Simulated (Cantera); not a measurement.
Input (Python, Cantera) and output of one run.

```python
import numpy as np
import cantera as ct

gas_names = [...]  # 87 gases of nasa_gas.yaml made of C, H, Si
cond_names = """
    C(gr) C6H6(L) C7H8(L) C8H18(L),n-octa Si(cr) Si(L) SiC(b)
""".split()


# ... load() reads the species with a 1 bar reference pressure and builds the phases ...
atoms = {
    'SiH4': {'Si': 1, 'H': 4},
    'C3H8': {'C': 3, 'H': 8},
    'H2': {'H': 2},
}
top_T = {'C(gr)': 4500, 'SiC(b)': 3050}  # K; cautious upper limits of use, not melting points


# ... equilibrate(T, P, feed) seeds the gas with the atoms and calls Mixture.equilibrate('TP', solver="vcs", rtol=1e-11, max_steps=5000) ...
results = []
P = 133.322  # Pa
for T in [1398, 1498, 1598, 1698, 1798, 1898, 1998, 2098, 2198, 2298, 2398, 2498]:
    for m in [0.033, 0.043, 0.055, 0.071, 0.092, 0.12, 0.15]:
        feed = {'SiH4': 1, 'C3H8': m, 'H2': 15}  # mol
        mix = equilibrate(T, P, feed)
        results.append((T, P, feed, dict(zip(mix.species_names, mix.species_moles))))

for T, P, feed, n in results:
    print(f"{T:7g} {feed['C3H8']:10.4g}  " + (" + ".join(c for c in cond_names if n.get(c, 0) > 1e-12) or "gas only"))
```

Output:

```
   1398      0.033  Si(cr) + SiC(b)
   1398      0.043  Si(cr) + SiC(b)
   1398      0.055  Si(cr) + SiC(b)
   1398      0.071  Si(cr) + SiC(b)
   1398      0.092  Si(cr) + SiC(b)
   1398       0.12  Si(cr) + SiC(b)
   1398       0.15  Si(cr) + SiC(b)
   1498      0.033  Si(cr) + SiC(b)
   1498      0.043  Si(cr) + SiC(b)
   1498      0.055  Si(cr) + SiC(b)
   1498      0.071  Si(cr) + SiC(b)
   1498      0.092  Si(cr) + SiC(b)
   1498       0.12  Si(cr) + SiC(b)
   1498       0.15  Si(cr) + SiC(b)
   1598      0.033  Si(cr) + SiC(b)
   1598      0.043  Si(cr) + SiC(b)
   1598      0.055  Si(cr) + SiC(b)
   1598      0.071  Si(cr) + SiC(b)
   1598      0.092  Si(cr) + SiC(b)
   1598       0.12  Si(cr) + SiC(b)
   1598       0.15  Si(cr) + SiC(b)
   1698      0.033  Si(L) + SiC(b)
   1698      0.043  Si(L) + SiC(b)
   1698      0.055  Si(L) + SiC(b)
   1698      0.071  Si(L) + SiC(b)
   1698      0.092  Si(L) + SiC(b)
   1698       0.12  Si(L) + SiC(b)
   1698       0.15  Si(L) + SiC(b)
   1798      0.033  Si(L) + SiC(b)
   1798      0.043  Si(L) + SiC(b)
   1798      0.055  Si(L) + SiC(b)
   1798      0.071  Si(L) + SiC(b)
   1798      0.092  Si(L) + SiC(b)
   1798       0.12  Si(L) + SiC(b)
   1798       0.15  Si(L) + SiC(b)
   1898      0.033  Si(L) + SiC(b)
   1898      0.043  Si(L) + SiC(b)
   1898      0.055  Si(L) + SiC(b)
   1898      0.071  Si(L) + SiC(b)
   1898      0.092  Si(L) + SiC(b)
   1898       0.12  Si(L) + SiC(b)
   1898       0.15  Si(L) + SiC(b)
   1998      0.033  Si(L) + SiC(b)
   1998      0.043  Si(L) + SiC(b)
   1998      0.055  Si(L) + SiC(b)
   1998      0.071  Si(L) + SiC(b)
   1998      0.092  Si(L) + SiC(b)
   1998       0.12  Si(L) + SiC(b)
   1998       0.15  SiC(b)
   2098      0.033  SiC(b)
   2098      0.043  SiC(b)
   2098      0.055  SiC(b)
   2098      0.071  SiC(b)
   2098      0.092  SiC(b)
   2098       0.12  SiC(b)
   2098       0.15  SiC(b)
   2198      0.033  gas only
   2198      0.043  gas only
   2198      0.055  SiC(b)
   2198      0.071  SiC(b)
   2198      0.092  SiC(b)
   2198       0.12  SiC(b)
   2198       0.15  SiC(b)
   2298      0.033  gas only
   2298      0.043  gas only
   2298      0.055  gas only
   2298      0.071  gas only
   2298      0.092  gas only
   2298       0.12  gas only
   2298       0.15  C(gr)
   2398      0.033  gas only
   2398      0.043  gas only
   2398      0.055  gas only
   2398      0.071  gas only
   2398      0.092  gas only
   2398       0.12  gas only
   2398       0.15  gas only
   2498      0.033  gas only
   2498      0.043  gas only
   2498      0.055  gas only
   2498      0.071  gas only
   2498      0.092  gas only
   2498       0.12  gas only
   2498       0.15  gas only
```

Equilibrium computed with Cantera from the NASA thermochemical tables; the gas is ideal and each condensed phase is pure. Mutual solubility and eutectic melting of coexisting phases are not modelled.
